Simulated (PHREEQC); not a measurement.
PHREEQC input (ion-association model, wateq4f.dat):

```
SOLUTION 1
  temp 20
  units mmol/kgw
  pH 7 charge
  F 252
  Si 12
  N(-3) 24
  B 33
  S(6) 0.25
END
```

Output (species under 1e-12 mol/kgw left out):

```
Initial solution 1.

-----------------------------Solution composition------------------------------

	Elements           Molality       Moles

	B                 3.300e-02   3.300e-02
	F                 2.520e-01   2.520e-01
	N(-3)             2.400e-02   2.400e-02
	S(6)              2.500e-04   2.500e-04
	Si                1.200e-02   1.200e-02

----------------------------Description of solution----------------------------

                                       pH  =   1.535      Charge balance
                                       pe  =   4.000
                        Activity of water  =   0.997
                 Ionic strength (mol/kgw)  =   7.083e-02
                       Mass of water (kg)  =   1.000e+00
                 Total alkalinity (eq/kg)  =  -2.285e-01
                       Temperature (°C)  =  20.00
                  Electrical balance (eq)  =   2.615e-10
 Percent error, 100*(Cat-|An|)/(Cat+|An|)  =   0.00
                               Iterations  =  11
                                  Total H  = 1.111906e+02
                                  Total O  = 5.550754e+01

----------------------------Distribution of species----------------------------

                                               Log       Log       Log    mole V
   Species          Molality    Activity  Molality  Activity     Gamma  cm³/mol

   H+              3.474e-02   2.921e-02    -1.459    -1.535    -0.075      0.00
   H2O             5.551e+01   9.975e-01     1.744    -0.001     0.000     18.05
B             3.300e-02
   BF4-            3.270e-02   2.535e-02    -1.485    -1.596    -0.111     (0)
   BF3OH-          2.844e-04   2.205e-04    -3.546    -3.657    -0.111     (0)
   BF2(OH)2-       8.429e-06   6.536e-06    -5.074    -5.185    -0.111     (0)
   H3BO3           5.882e-06   5.979e-06    -5.230    -5.223     0.007     (0)
   BF(OH)3-        2.787e-09   2.161e-09    -8.555    -8.665    -0.111     (0)
F             2.520e-01
   HF              3.775e-02   3.837e-02    -1.423    -1.416     0.007     (0)
   BF4-            3.270e-02   2.535e-02    -1.485    -1.596    -0.111     (0)
   SiF6-2          1.200e-02   5.061e-03    -1.921    -2.296    -0.375     (0)
   H2F2            4.510e-03   4.584e-03    -2.346    -2.339     0.007     (0)
   F-              1.214e-03   9.576e-04    -2.916    -3.019    -0.103     (0)
   BF3OH-          2.844e-04   2.205e-04    -3.546    -3.657    -0.111     (0)
   HF2-            1.714e-04   1.352e-04    -3.766    -3.869    -0.103     (0)
   BF2(OH)2-       8.429e-06   6.536e-06    -5.074    -5.185    -0.111     (0)
   BF(OH)3-        2.787e-09   2.161e-09    -8.555    -8.665    -0.111     (0)
N(-3)         2.400e-02
   NH4+            2.399e-02   1.925e-02    -1.620    -1.716    -0.096     (0)
   NH4SO4-         1.308e-05   1.054e-05    -4.883    -4.977    -0.094     (0)
   NH3             2.622e-10   2.622e-10    -9.581    -9.581     0.000     (0)
S(6)          2.500e-04
   HSO4-           1.355e-04   1.085e-04    -3.868    -3.965    -0.097     (0)
   SO4-2           1.014e-04   4.250e-05    -3.994    -4.372    -0.378     (0)
   NH4SO4-         1.308e-05   1.054e-05    -4.883    -4.977    -0.094     (0)
Si            1.200e-02
   SiF6-2          1.200e-02   5.061e-03    -1.921    -2.296    -0.375     (0)
   H4SiO4          3.636e-09   3.696e-09    -8.439    -8.432     0.007     (0)

------------------------------Saturation indices-------------------------------

  Phase               SI** log IAP   log K(293 K,   1 atm)

  Chalcedony       -4.82     -8.43   -3.61  SiO2
  Cristobalite     -4.77     -8.43   -3.66  SiO2
  H2(g)           -11.07    -14.20   -3.13  H2
  H2O(g)           -1.64     -0.00    1.64  H2O
  NH3(g)          -11.45     -9.58    1.87  NH3
  O2(g)           -62.77    -65.63   -2.85  O2
  Quartz           -4.37     -8.43   -4.06  SiO2
  Silicagel        -5.36     -8.43   -3.07  SiO2
  SiO2(a)          -5.68     -8.43   -2.75  SiO2

**For a gas, SI = log10(fugacity). Fugacity = pressure * phi / 1 atm.
  For ideal gases, phi = 1.
```

This is a speciation only: nothing precipitates in the calculation. SiF6-2 is the database's only silicon fluoride. Real BF4- forms and hydrolyses slowly; the run takes it at equilibrium. Rows of some solids may be left out of the saturation table. The pe isn't typed and stays at its default of 4, so the indices of metals, sulfur and redox gases mean little.
